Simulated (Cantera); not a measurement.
A closed system holds: 1 mol Fe2O3, a varied amount of H2S, 0.077 mol O2, at 5400 Torr.

Equilibrium computed with Cantera from the NASA thermochemical tables; the gas is ideal and each condensed phase is pure. Candidate condensed phases: Fe, FeO, Fe(OH)2, Fe(OH)3, FeS, FeSO4, FeS2, Fe2O3, Fe2(SO4)3, Fe3O4, H2O, H2SO4, S; 22 gas species. Metal and sulfide melt together well below either melting point, which pure phases cannot show. Mutual solubility and eutectic melting of coexisting phases are not modelled. The tables' stoichiometric FeO is somewhat more stable than real wüstite, so its field is too wide. FeO, FeS: taken at fixed stoichiometry. The numbers say what is thermodynamically allowed, not how fast it happens.

Problem. What condenses at these points (T in K, n(H2S) in mol): (1550, 0.54); (1150, 0.87); (650, 2.9); (1050, 2.9); (650, 0.54); (1250, 1.8); (750, 0.69); (1350, 2.9)?

Solution. 
```tsv
T (K)	n(H2S) in mol	condensed phases	Fe condensed (%)
1550	0.54	FeO + FeS	100.0
1150	0.87	FeS + Fe3O4	100.0
650	2.9	FeS + FeS2 + Fe3O4	100.0
1050	2.9	FeS	100.0
650	0.54	FeS2 + Fe2O3	100.0
1250	1.8	FeS + Fe3O4	100.0
750	0.69	FeS2 + Fe3O4	100.0
1350	2.9	FeS	100.0
```
